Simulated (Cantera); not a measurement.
Cantera run:

```python
import numpy as np
import cantera as ct

gas_names = """
    O2 Br2
""".split()
cond_names = """
    Ca(a) CaBr2(s) CaO(s)
""".split()


# ... load() reads the species with a 1 bar reference pressure and builds the phases ...
species = {s.name: s for s in load("nasa_gas.yaml", gas_names) + load("nasa_condensed.yaml", cond_names)}
T = 650
g = {n: (s.thermo.h(T) - T * s.thermo.s(T)) / (ct.gas_constant * T * np.log(10)) for n, s in species.items()}
valid = cond_names  # the entries whose range holds T


def stable(la, lb):
    # potentials (over RT ln 10) of the two non-metals from log10 p(O2) and log10 p(Br2) in bar
    mu = {}
    mu["O"] = (g["O2"] + la) / 2
    mu["Br"] = (g["Br2"] + lb) / 2
    cost = {}
    for n in valid:
        c = species[n].composition
        cost[n] = (g[n] - sum(c.get(e, 0) * m for e, m in mu.items())) / c["Ca"]
    return min(cost, key=cost.get)


results = []
for lb in [1, -2.5, -6, -9.5, -13, -16.5, -20, -23.5, -27, -30.5, -34]:
    row = [stable(la, lb) for la in [-30, -27.6, -25.2, -22.8, -20.5, -18.1, -15.7, -13.3, -10.9, -8.5, -6.2, -3.8, -1.4, 1]]
    results.append(row)
    print(f"{lb:6.1f}  " + " ".join(f"{valid.index(n):x}" for n in row))
print("key: " + ", ".join(f"{i:x} {n}" for i, n in enumerate(valid)))
```

It prints:

```
   1.0  1 1 1 1 1 1 1 1 1 1 1 1 1 1
  -2.5  1 1 1 1 1 1 1 1 1 1 1 1 1 1
  -6.0  1 1 1 1 1 1 1 1 1 1 1 2 2 2
  -9.5  1 1 1 1 1 1 1 1 2 2 2 2 2 2
 -13.0  1 1 1 1 1 2 2 2 2 2 2 2 2 2
 -16.5  1 1 2 2 2 2 2 2 2 2 2 2 2 2
 -20.0  2 2 2 2 2 2 2 2 2 2 2 2 2 2
 -23.5  2 2 2 2 2 2 2 2 2 2 2 2 2 2
 -27.0  2 2 2 2 2 2 2 2 2 2 2 2 2 2
 -30.5  2 2 2 2 2 2 2 2 2 2 2 2 2 2
 -34.0  2 2 2 2 2 2 2 2 2 2 2 2 2 2
key: 0 Ca(a), 1 CaBr2(s), 2 CaO(s)
```

Source: NASA polynomial tables (part measured, part estimated), evaluated in Cantera. Not in the tables: oxide halides.
